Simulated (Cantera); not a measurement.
Charge: 1 mol Fe2O3, 0.033 mol HCl, 0.012 mol O2.

Cantera equilibrium calculation (NASA polynomials, part measured and part estimated; ideal gas, pure solids and liquids). Candidate condensed phases: Fe, FeCl2, FeCl3, FeO, Fe(OH)2, Fe(OH)3, Fe2O3, Fe3O4, H2O; 22 gas species. Mutual solubility and eutectic melting of coexisting phases are not modelled. Rates play no part.

**Question.** What condenses at these points (T in K, P in Pa): (1275, 32000); (1425, 32000); (1575, 1000); (1575, 10000); (1075, 32000); (1225, 320000)?

**Answer.** 
```json
[
 {"T (K)": "1275", "P in Pa": "32000", "condensed phases": "Fe2O3", "Fe condensed (%)": "100.0"},
 {"T (K)": "1425", "P in Pa": "32000", "condensed phases": "Fe2O3", "Fe condensed (%)": "99.9"},
 {"T (K)": "1575", "P in Pa": "1000", "condensed phases": "Fe3O4", "Fe condensed (%)": "99.8"},
 {"T (K)": "1575", "P in Pa": "10000", "condensed phases": "Fe2O3 + Fe3O4", "Fe condensed (%)": "99.8"},
 {"T (K)": "1075", "P in Pa": "32000", "condensed phases": "Fe2O3", "Fe condensed (%)": "100.0"},
 {"T (K)": "1225", "P in Pa": "320000", "condensed phases": "Fe2O3", "Fe condensed (%)": "100.0"}
]
```
